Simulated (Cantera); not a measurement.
A freely propagating, adiabatic, planar premixed flame of 7.75 % C2H6, 19.4 % O2, 72.9 % N2, equivalence ratio 1.4, unburnt at 425 K and 0.530 bar; multicomponent transport, grid criteria slope 0.08 and curve 0.16, no radiation.

Cantera simulation using GRI-Mech 3.0 (53 species, 325 reactions); the numbers are that mechanism's predictions, not measurements. Burning velocities carry a grid error of a few per cent, more on coarse grids.

**Question.** Predict: laminar burning velocity; thermal thickness; peak x(CH2CO); peak x(C2H); peak x(O); peak x(HO2).

**Answer.** 
- laminar burning velocity: 58.6 cm/s
- thermal thickness: 0.738 mm
- peak x(CH2CO): 0.00115
- peak x(C2H): 5.02e-6
- peak x(O): 0.000505
- peak x(HO2): 0.000327
